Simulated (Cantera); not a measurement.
Cantera with NASA thermochemical tables; ideal gases at 1 bar, condensed phases pure. Values are per mole of reaction as written; species without (g) are pure solids or liquids, kept so even where they would boil at 1 bar. NbO: taken at fixed stoichiometry.

4 Nb + 2 NO2(g) = N2(g) + 4 NbO

```
T (K)    ΔH° (kJ)   ΔS° (J/K)    ΔG° (kJ)     log10 K  condensed phases
-----  ----------  ----------  ----------  ----------  ----------------
300    (withheld)  (withheld)  (withheld)  (withheld)     Nb(s), NbO(s)
2773   (withheld)  (withheld)  (withheld)  (withheld)     Nb(l), NbO(l)
2823      -1457.2       -85.2     -1216.7       22.51     Nb(l), NbO(l)
2873   (withheld)  (withheld)  (withheld)  (withheld)     Nb(l), NbO(l)
2923   (withheld)  (withheld)  (withheld)  (withheld)     Nb(l), NbO(l)
2973      -1452.4       -83.5     -1204.0       21.15     Nb(l), NbO(l)
```

Task: What belongs in the gaps?

Result: 
- 300, ΔH° (kJ): -1747.0
- 300, ΔS° (J/K): -250.3
- 300, ΔG° (kJ): -1671.9
- 300, log10 K: 291.10
- 2773, ΔH° (kJ): -1458.9
- 2773, ΔS° (J/K): -85.8
- 2773, ΔG° (kJ): -1221.0
- 2773, log10 K: 23.00
- 2873, ΔH° (kJ): -1455.6
- 2873, ΔS° (J/K): -84.6
- 2873, ΔG° (kJ): -1212.4
- 2873, log10 K: 22.04
- 2923, ΔH° (kJ): -1454.0
- 2923, ΔS° (J/K): -84.1
- 2923, ΔG° (kJ): -1208.2
- 2923, log10 K: 21.59
